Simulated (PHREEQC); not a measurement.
0.073 g of hydrous ferric oxide (600 m²/g; 0.2 weak and 0.005 strong sites per Fe, Dzombak-Morel constants, diffuse double layer) in 1 kg of water with 0.001 mol/kgw of an inert sodium salt and 2.2e-06 mol MnCl2, 3.7e-05 mol CuCl2 and 3e-05 mol Na2SO4, at 25 °C; the pH is set by adding NaOH or the inert anion's acid. No oxygen is let in. The system is closed to CO2. No solid was allowed to form.

Base run: PHREEQC, ion-association model, wateq4f.dat. Each further column changes one thing. The table gives Cu sorbed (%).

```csv
pH,base,no electrostatic term (-no_edl),background salt from 0.001 to 0.0001 mol/kgw,oxide from 0.073 to 0.36 g/kgw
3,0.0,0.0,0.0,0.1
3.5,0.1,?,0.1,0.4
4,0.9,1.5,0.9,3.1
5,17.6,29.2,17.5,49.3
5.5,48.4,73.8,48.6,84.0
6,82.5,96.0,82.7,?
6.5,95.5,99.5,95.6,99.7
7.5,98.1,99.8,98.0,99.9
8,97.9,99.5,97.8,99.9
8.5,97.7,98.4,97.7,99.9
9,97.6,92.6,97.6,99.9
10,97.2,24.0,97.4,99.9
10.5,96.9,5.4,97.1,99.9
11,95.9,?,96.3,99.8
```

Task: Some entries are withheld; supply them.

Result: 
- 3.5, no electrostatic term (-no_edl): 0.2
- 6, oxide from 0.073 to 0.36 g/kgw: 97.5
- 11, no electrostatic term (-no_edl): 0.8

In at least one series the solution becomes supersaturated in solids that the run did not let form, among them Tenorite. The database's constant for dissolved Cu(OH)2 is higher than later reviews accept. The oxide is taken as insoluble; below pH 4 it would dissolve.
